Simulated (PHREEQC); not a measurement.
Part of a PHREEQC output (ion-association model, wateq4f.dat) (species under 1e-09 mol/kgw left out):

```
Initial solution 1.

-----------------------------Solution composition------------------------------

	Elements           Molality       Moles

	Al                9.000e-05   9.000e-05
	B                 2.650e-05   2.650e-05
	Ca                7.320e-04   7.320e-04
	Cl                4.560e-03   4.560e-03
	Cu(2)             1.150e-03   1.150e-03
	K                 2.970e-02   2.970e-02
	Mg                4.040e-03   4.040e-03
	Mn(2)             7.280e-04   7.280e-04
	Na                8.849e-04   8.849e-04  Charge balance
	Ni                8.000e-06   8.000e-06
	Pb                2.070e-05   2.070e-05
	S(6)              2.020e-02   2.020e-02

----------------------------Description of solution----------------------------

                                       pH  =   3.430
                                       pe  =   8.100
                        Activity of water  =   0.999
                 Ionic strength (mol/kgw)  =   5.720e-02
                       Mass of water (kg)  =   1.000e+00
                 Total alkalinity (eq/kg)  =  -7.477e-04
                       Temperature (°C)  =  25.00
                  Electrical balance (eq)  =   7.286e-15
 Percent error, 100*(Cat-|An|)/(Cat+|An|)  =   0.00
                               Iterations  =   9
                                  Total H  = 1.110133e+02
                                  Total O  = 5.558710e+01

----------------------------Distribution of species----------------------------

                                               Log       Log       Log    mole V
   Species          Molality    Activity  Molality  Activity     Gamma  cm³/mol

   H+              4.380e-04   3.715e-04    -3.359    -3.430    -0.071      0.00
   H2O             5.551e+01   9.990e-01     1.744    -0.000     0.000     18.07
Al            9.000e-05
   AlSO4+          6.500e-05   5.282e-05    -4.187    -4.277    -0.090     (0)
   Al(SO4)2-       1.429e-05   1.161e-05    -4.845    -4.935    -0.090     (0)
   Al+3            1.056e-05   2.402e-06    -4.976    -5.619    -0.643     (0)
   AlOH+2          1.412e-07   6.415e-08    -6.850    -7.193    -0.343     (0)
   AlHSO4+2        3.975e-09   1.740e-09    -8.401    -8.759    -0.359     (0)
   Al(OH)2+        1.647e-09   1.352e-09    -8.783    -8.869    -0.086     (0)
B             2.650e-05
   H3BO3           2.650e-05   2.685e-05    -4.577    -4.571     0.006     (0)
Ca            7.320e-04
   Ca+2            4.501e-04   2.053e-04    -3.347    -3.688    -0.341     (0)
   CaSO4           2.811e-04   2.849e-04    -3.551    -3.545     0.006     (0)
   CaHSO4+         7.623e-07   6.201e-07    -6.118    -6.208    -0.090     (0)
Cl            4.560e-03
   Cl-             4.552e-03   3.659e-03    -2.342    -2.437    -0.095     (0)
   CuCl+           3.940e-06   3.182e-06    -5.405    -5.497    -0.093     (0)
   MnCl+           3.922e-06   3.206e-06    -5.406    -5.494    -0.088     (0)
   PbCl+           5.575e-07   4.534e-07    -6.254    -6.343    -0.090     (0)
   NiCl+           2.487e-08   2.023e-08    -7.604    -7.694    -0.090     (0)
   CuCl2           6.170e-09   6.252e-09    -8.210    -8.204     0.006     (0)
   MnCl2           5.054e-09   5.121e-09    -8.296    -8.291     0.006     (0)
   PbCl2           2.595e-09   2.629e-09    -8.586    -8.580     0.006     (0)
Cu(2)         1.150e-03
   Cu+2            6.933e-04   3.231e-04    -3.159    -3.491    -0.332     (0)
   CuSO4           4.527e-04   4.587e-04    -3.344    -3.338     0.006     (0)
   CuCl+           3.940e-06   3.182e-06    -5.405    -5.497    -0.093     (0)
   CuOH+           1.076e-08   8.688e-09    -7.968    -8.061    -0.093     (0)
   CuCl2           6.170e-09   6.252e-09    -8.210    -8.204     0.006     (0)
K             2.970e-02
   K+              2.834e-02   2.278e-02    -1.548    -1.642    -0.095     (0)
   KSO4-           1.356e-03   1.113e-03    -2.868    -2.953    -0.086     (0)
Mg            4.040e-03
   Mg+2            2.304e-03   1.079e-03    -2.638    -2.967    -0.329     (0)
   MgSO4           1.736e-03   1.759e-03    -2.760    -2.755     0.006     (0)
Mn(2)         7.280e-04
   Mn+2            4.616e-04   2.151e-04    -3.336    -3.667    -0.332     (0)
   MnSO4           2.625e-04   2.660e-04    -3.581    -3.575     0.006     (0)
   MnCl+           3.922e-06   3.206e-06    -5.406    -5.494    -0.088     (0)
   MnCl2           5.054e-09   5.121e-09    -8.296    -8.291     0.006     (0)
Na            8.849e-04
   Na+             8.553e-04   6.976e-04    -3.068    -3.156    -0.089     (0)
   NaSO4-          2.961e-05   2.431e-05    -4.529    -4.614    -0.086     (0)
Ni            8.000e-06
   Ni+2            5.027e-06   2.201e-06    -5.299    -5.657    -0.359     (0)
   NiSO4           2.945e-06   2.984e-06    -5.531    -5.525     0.006     (0)
   NiCl+           2.487e-08   2.023e-08    -7.604    -7.694    -0.090     (0)
   Ni(SO4)2-2      2.546e-09   1.114e-09    -8.594    -8.953    -0.359     (0)
Pb            2.070e-05
   PbSO4           1.201e-05   1.217e-05    -4.920    -4.915     0.006     (0)
   Pb+2            7.111e-06   3.113e-06    -5.148    -5.507    -0.359     (0)
   Pb(SO4)2-2      1.015e-06   4.443e-07    -5.994    -6.352    -0.359     (0)
   PbCl+           5.575e-07   4.534e-07    -6.254    -6.343    -0.090     (0)
   PbCl2           2.595e-09   2.629e-09    -8.586    -8.580     0.006     (0)
S(6)          2.020e-02
   SO4-2           1.566e-02   6.954e-03    -1.805    -2.158    -0.353     (0)
   MgSO4           1.736e-03   1.759e-03    -2.760    -2.755     0.006     (0)
   KSO4-           1.356e-03   1.113e-03    -2.868    -2.953    -0.086     (0)
   CuSO4           4.527e-04   4.587e-04    -3.344    -3.338     0.006     (0)
   HSO4-           3.091e-04   2.512e-04    -3.510    -3.600    -0.090     (0)
   CaSO4           2.811e-04   2.849e-04    -3.551    -3.545     0.006     (0)
   MnSO4           2.625e-04   2.660e-04    -3.581    -3.575     0.006     (0)
   AlSO4+          6.500e-05   5.282e-05    -4.187    -4.277    -0.090     (0)
   NaSO4-          2.961e-05   2.431e-05    -4.529    -4.614    -0.086     (0)
   Al(SO4)2-       1.429e-05   1.161e-05    -4.845    -4.935    -0.090     (0)
   PbSO4           1.201e-05   1.217e-05    -4.920    -4.915     0.006     (0)
   NiSO4           2.945e-06   2.984e-06    -5.531    -5.525     0.006     (0)
   Pb(SO4)2-2      1.015e-06   4.443e-07    -5.994    -6.352    -0.359     (0)
   CaHSO4+         7.623e-07   6.201e-07    -6.118    -6.208    -0.090     (0)
   AlHSO4+2        3.975e-09   1.740e-09    -8.401    -8.759    -0.359     (0)
   Ni(SO4)2-2      2.546e-09   1.114e-09    -8.594    -8.953    -0.359     (0)

------------------------------Saturation indices-------------------------------

  Phase               SI** log IAP   log K(298 K,   1 atm)

  Al(OH)3(a)       -6.13      4.67   10.80  Al(OH)3
  AlumK            -6.41    -11.58   -5.17  KAl(SO4)2:12H2O
  Alunite          -0.84     -2.24   -1.40  KAl3(SO4)2(OH)6
  Anglesite         0.13     -7.66   -7.79  PbSO4
  Antlerite        -7.20      1.09    8.29  Cu3(OH)4SO4
  Atacamite        -6.47      0.87    7.34  Cu2(OH)3Cl
  Basaluminite    -13.04      9.66   22.70  Al4(OH)10SO4
  Birnessite      -17.35     26.25   43.60  MnO2
  Boehmite         -3.91      4.67    8.58  AlOOH
  Brochantite     -10.88      4.46   15.34  Cu4(OH)6SO4
  Brucite         -12.95      3.89   16.84  Mg(OH)2
  Bunsenite       -11.25      1.20   12.45  NiO
  Chalcanthite     -3.01     -5.65   -2.64  CuSO4:5H2O
  Cotunnite        -5.61    -10.38   -4.77  PbCl2
  Cu(OH)2          -5.27      3.37    8.64  Cu(OH)2
  CuOCuSO4        -13.81     -2.28   11.53  CuO:CuSO4
  CuSO4            -8.66     -5.65    3.01  CuSO4
  Diaspore         -2.21      4.67    6.88  AlOOH
  Epsomite         -2.99     -5.13   -2.14  MgSO4:7H2O
  Gibbsite         -3.44      4.67    8.11  Al(OH)3
  Gypsum           -1.27     -5.85   -4.58  CaSO4:2H2O
  H2(g)           -23.06    -26.21   -3.15  H2
  H2O(g)           -1.51     -0.00    1.51  H2O
  Halite           -7.18     -5.59    1.58  NaCl
  Hausmannite     -28.39     32.64   61.03  Mn3O4
  Jurbanite        -1.12     -4.35   -3.23  AlOHSO4
  Langite         -12.33      4.46   16.79  Cu4(OH)6SO4:H2O
  Larnakite        -6.03     -6.31   -0.28  PbO:PbSO4
  Litharge        -11.37      1.35   12.72  PbO
  Manganite       -10.62     14.72   25.34  MnOOH
  Massicot        -11.56      1.35   12.91  PbO
  Melanothallite  -12.09     -8.36    3.73  CuCl2
  Minium          -46.57     27.12   73.69  Pb3O4
  Mirabilite       -7.36     -8.47   -1.11  Na2SO4:10H2O
  MnCl2:4H2O      -11.25     -8.54    2.71  MnCl2:4H2O
  MnSO4            -8.49     -5.83    2.67  MnSO4
  Morenosite       -5.46     -7.82   -2.36  NiSO4:7H2O
  Ni(OH)2          -9.60      1.20   10.80  Ni(OH)2
  Ni4(OH)6SO4     -36.21     -4.21   32.00  Ni4(OH)6SO4
  Nsutite         -16.31     26.25   42.56  MnO2
  O2(g)           -37.07    -39.96   -2.89  O2
  Pb(BO2)2        -15.40     -7.79    7.61  Pb(BO2)2
  Pb(OH)2          -6.80      1.35    8.15  Pb(OH)2
  Pb2O(OH)2       -23.49      2.71   26.20  PbO:Pb(OH)2
  Pb2O3           -35.27     25.77   61.04  Pb2O3
  Pb3O2SO4        -15.36     -4.96   10.40  PbSO4:2PbO
  Pb4(OH)6SO4     -24.71     -3.61   21.10  Pb4(OH)6SO4
  Pb4O3SO4        -25.71     -3.61   22.10  PbSO4:3PbO
  PbMetal         -25.98    -21.71    4.27  Pb
  PbO:0.3H2O      -11.63      1.35   12.98  PbO:0.33H2O
  Plattnerite     -24.89     24.41   49.30  PbO2
  Portlandite     -19.63      3.17   22.80  Ca(OH)2
  Pyrochroite     -12.01      3.19   15.20  Mn(OH)2
  Pyrolusite      -15.13     26.25   41.38  MnO2
  Retgersite       -5.78     -7.82   -2.04  NiSO4:6H2O
  Tenorite         -4.25      3.37    7.62  CuO
  Thenardite       -8.29     -8.47   -0.18  Na2SO4

**For a gas, SI = log10(fugacity). Fugacity = pressure * phi / 1 atm.
  For ideal gases, phi = 1.
```

Q: What share of the Pb does its main species hold, and what mean charge does dissolved Pb carry?

A: PbSO4 holds 58 % of the Pb; over all its species the charge per Pb is 0.62.

No solid was allowed to form. Examples of supersaturated solids here: Anglesite. Others may be too. Rows of some solids may be left out of the saturation table.
